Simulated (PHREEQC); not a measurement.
Synthetic water in mg/L, 12 °C, pH 7.16, pe 0.8:

```csv
constituent,mg/L
Na,94
K,55.9
Ca,533
Mg,91.2
Cl,364
S(6) as SO4,878
Alkalinity as HCO3,749
Li,0.121
```

Valence states are taken as typed.

Equilibrium calculation in PHREEQC: ion-association model, wateq4f.dat.

**Question.** Give the saturation index SI = log(IAP/K) of Magnesite (MgCO3), Nahcolite (NaHCO3), Epsomite (MgSO4:7H2O), before anything precipitates. Which could form?

**Answer.** Magnesite -0.35; Nahcolite -3.83; Epsomite -3.17. All of them are undersaturated. (pH 7.16.)

At this temperature some constants are extrapolated from 25 °C, and those without enthalpy data are left unchanged.
